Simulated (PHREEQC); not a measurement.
Part of a PHREEQC output (ion-association model, wateq4f.dat) (species under 1e-09 mol/kgw left out):

```
Initial solution 1.

-----------------------------Solution composition------------------------------

	Elements           Molality       Moles

	C(4)              1.700e-02   1.700e-02
	Na                1.700e-02   1.700e-02
	S(-2)             7.200e-03   7.200e-03

----------------------------Description of solution----------------------------

                                       pH  =   6.916      Charge balance
                                       pe  =   4.000
                        Activity of water  =   0.999
                 Ionic strength (mol/kgw)  =   1.691e-02
                       Mass of water (kg)  =   1.000e+00
                 Total alkalinity (eq/kg)  =   1.700e-02
                       Total CO2 (mol/kg)  =   1.700e-02
                       Temperature (°C)  =  20.00
                  Electrical balance (eq)  =   1.643e-17
 Percent error, 100*(Cat-|An|)/(Cat+|An|)  =   0.00
                               Iterations  =   7
                                  Total H  = 1.110369e+02
                                  Total O  = 5.555375e+01

----------------------------Distribution of species----------------------------

                                               Log       Log       Log    mole V
   Species          Molality    Activity  Molality  Activity     Gamma  cm³/mol

   H+              1.354e-07   1.214e-07    -6.868    -6.916    -0.048      0.00
   OH-             6.376e-08   5.589e-08    -7.195    -7.253    -0.057     (0)
   H2O             5.551e+01   9.993e-01     1.744    -0.000     0.000     18.05
C(4)          1.700e-02
   HCO3-           1.343e-02   1.188e-02    -1.872    -1.925    -0.053     (0)
   CO2             3.462e-03   3.475e-03    -2.461    -2.459     0.002     (0)
   NaHCO3          9.907e-05   9.945e-05    -4.004    -4.002     0.002     (0)
   CO3-2           6.742e-06   4.120e-06    -5.171    -5.385    -0.214     (0)
   NaCO3-          9.999e-07   8.841e-07    -6.000    -6.053    -0.053     (0)
Na            1.700e-02
   Na+             1.690e-02   1.489e-02    -1.772    -1.827    -0.055     (0)
   NaHCO3          9.907e-05   9.945e-05    -4.004    -4.002     0.002     (0)
   NaCO3-          9.999e-07   8.841e-07    -6.000    -6.053    -0.053     (0)
S(-2)         7.200e-03
   H2S             3.746e-03   3.760e-03    -2.426    -2.425     0.002     (0)
   HS-             3.454e-03   3.028e-03    -2.462    -2.519    -0.057     (0)
   S-2             3.504e-09   2.127e-09    -8.455    -8.672    -0.217     (0)

------------------------------Saturation indices-------------------------------

  Phase               SI** log IAP   log K(293 K,   1 atm)

  CO2(g)           -1.05     -2.46   -1.41  CO2
  H2(g)           -21.83    -24.96   -3.13  H2
  H2O(g)           -1.64     -0.00    1.64  H2O
  H2S(g)           -1.48     -2.42   -0.94  H2S
  Nahcolite        -3.16     -3.75   -0.59  NaHCO3
  Natron           -7.53     -9.04   -1.51  Na2CO3:10H2O
  O2(g)           -41.25    -44.10   -2.85  O2
  Sulfur           14.45     -0.67  -15.12  S
  Thermonatrite    -9.20     -9.04    0.16  Na2CO3:H2O
  Trona           -12.22    -12.79   -0.57  NaHCO3:Na2CO3:2H2O

**For a gas, SI = log10(fugacity). Fugacity = pressure * phi / 1 atm.
  For ideal gases, phi = 1.
```

Q: What share of the S does its main species hold, and what mean charge does dissolved S carry?

A: H2S holds 52 % of the S; over all its species the charge per S is -0.48.

No solid was allowed to form. Complexes and solids missing from the database can't appear. The polysulfide entries of wateq4f.dat were taken out for this run. Rows of some solids may be left out of the saturation table. The pe isn't typed and stays at its default of 4, so the indices of metals, sulfur and redox gases mean little.
